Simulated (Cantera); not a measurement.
A perfectly stirred reactor is fed with C2H6 : O2 : N2 = 0.0023 : 0.043 : 1 (molar parts), at 9.87 atm; it is held at 1450 K, and followed from long to short residence time.

Cantera simulation using GRI-Mech 3.0 (53 species, 325 reactions); the numbers are that mechanism's predictions, not measurements.

x: mole fraction; the columns are a selection and need not sum to one.

```json
[
 {"τ (s)": "2.9", "x C2H6": "6.85e-8", "x O2": "0.0334", "x HCO": "8.61e-12", "x CH3": "4.56e-9", "x NO": "9.26e-7", "x CO2": "0.00439", "x C2H2": "7.68e-8"},
 {"τ (s)": "1.2", "x C2H6": "1.33e-7", "x O2": "0.0334", "x HCO": "2.08e-11", "x CH3": "9.17e-9", "x NO": "9.18e-7", "x CO2": "0.00438", "x C2H2": "1.20e-7"},
 {"τ (s)": "0.48", "x C2H6": "2.61e-7", "x O2": "0.0334", "x HCO": "5.24e-11", "x CH3": "1.93e-8", "x NO": "9.48e-7", "x CO2": "0.00437", "x C2H2": "1.83e-7"},
 {"τ (s)": "0.20", "x C2H6": "4.95e-7", "x O2": "0.0334", "x HCO": "1.28e-10", "x CH3": "4.01e-8", "x NO": "9.86e-7", "x CO2": "0.00435", "x C2H2": "2.62e-7"},
 {"τ (s)": "0.080", "x C2H6": "9.56e-7", "x O2": "0.0334", "x HCO": "3.28e-10", "x CH3": "8.63e-8", "x NO": "9.97e-7", "x CO2": "0.00430", "x C2H2": "3.64e-7"},
 {"τ (s)": "0.033", "x C2H6": "1.79e-6", "x O2": "0.0335", "x HCO": "8.21e-10", "x CH3": "1.79e-7", "x NO": "9.28e-7", "x CO2": "0.00422", "x C2H2": "4.83e-7"},
 {"τ (s)": "0.013", "x C2H6": "3.42e-6", "x O2": "0.0336", "x HCO": "2.16e-9", "x CH3": "3.73e-7", "x NO": "7.40e-7", "x CO2": "0.00406", "x C2H2": "6.35e-7"},
 {"τ (s)": "0.0054", "x C2H6": "6.24e-6", "x O2": "0.0337", "x HCO": "5.34e-9", "x CH3": "7.27e-7", "x NO": "4.96e-7", "x CO2": "0.00379", "x C2H2": "8.33e-7"},
 {"τ (s)": "0.0022", "x C2H6": "1.15e-5", "x O2": "0.0340", "x HCO": "1.33e-8", "x CH3": "1.42e-6", "x NO": "2.72e-7", "x CO2": "…", "x C2H2": "1.17e-6"},
 {"τ (s)": "0.00089", "x C2H6": "2.17e-5", "x O2": "0.0344", "x HCO": "3.26e-8", "x CH3": "2.80e-6", "x NO": "1.27e-7", "x CO2": "…", "x C2H2": "1.84e-6"},
 {"τ (s)": "0.00036", "x C2H6": "4.27e-5", "x O2": "0.0349", "x HCO": "7.80e-8", "x CH3": "5.72e-6", "x NO": "5.60e-8", "x CO2": "…", "x C2H2": "3.37e-6"}
]
```

Question: Some entries are withheld; supply them.

Answer: 
- 0.0022, x CO2: 0.00335
- 0.00089, x CO2: 0.00272
- 0.00036, x CO2: 0.00197
